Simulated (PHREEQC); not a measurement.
Part of a PHREEQC output (ion-association model, phreeqc.dat) (species under 1e-09 mol/kgw left out):

```
Initial solution 1.

-----------------------------Solution composition------------------------------

	Elements           Molality       Moles

	F                 1.747e-01   1.747e-01
	Na                4.700e-03   4.700e-03

----------------------------Description of solution----------------------------

                                       pH  =   1.963      Charge balance
                                       pe  =   4.000
    Specific Conductance (µS/cm,  25°C)  = 4638
                        Density (g/cm³)  =   0.99863
                               Volume (L)  =   1.00498
                        Activity of water  =   0.997
                 Ionic strength (mol/kgw)  =   1.684e-02
                       Mass of water (kg)  =   1.000e+00
                 Total alkalinity (eq/kg)  =  -1.700e-01
                       Temperature (°C)  =  25.00
                  Electrical balance (eq)  =  -6.771e-15
 Percent error, 100*(Cat-|An|)/(Cat+|An|)  =  -0.00
                               Iterations  =   9
                                  Total H  = 1.111824e+02
                                  Total O  = 5.550622e+01

----------------------------Distribution of species----------------------------

                                               Log       Log       Log    mole V
   Species          Molality    Activity  Molality  Activity     Gamma  cm³/mol

   H+              1.216e-02   1.089e-02    -1.915    -1.963    -0.048      0.00
   H2O             5.551e+01   9.968e-01     1.744    -0.001     0.000     18.07
F             1.747e-01
   HF              1.516e-01   1.522e-01    -0.819    -0.817     0.002     12.50
   F-              1.064e-02   9.321e-03    -1.973    -2.031    -0.058     -1.22
   HF2-            6.194e-03   5.445e-03    -2.208    -2.264    -0.056     22.15
   NaF             2.202e-05   2.211e-05    -4.657    -4.655     0.002      7.26
Na            4.700e-03
   Na+             4.678e-03   4.122e-03    -2.330    -2.385    -0.055     -1.34
   NaF             2.202e-05   2.211e-05    -4.657    -4.655     0.002      7.26

------------------------------Saturation indices-------------------------------

  Phase               SI** log IAP   log K(298 K,   1 atm)

  H2(g)           -11.97    -15.08   -3.10  H2
  H2O(g)           -1.50     -0.00    1.50  H2O
  O2(g)           -59.34    -62.23   -2.89  O2

**For a gas, SI = log10(fugacity). Fugacity = pressure * phi / 1 atm.
  For ideal gases, phi = 1.
```

Question: What share of the F does its main species hold, and what mean charge does dissolved F carry?

Answer: HF holds 87 % of the F; over all its species the charge per F is -0.10.

No solid was allowed to form. Rows of some solids may be left out of the saturation table. The pe isn't typed and stays at its default of 4, so the indices of metals, sulfur and redox gases mean little. The printed conductance leaves out ions that have no diffusion coefficient in the database.
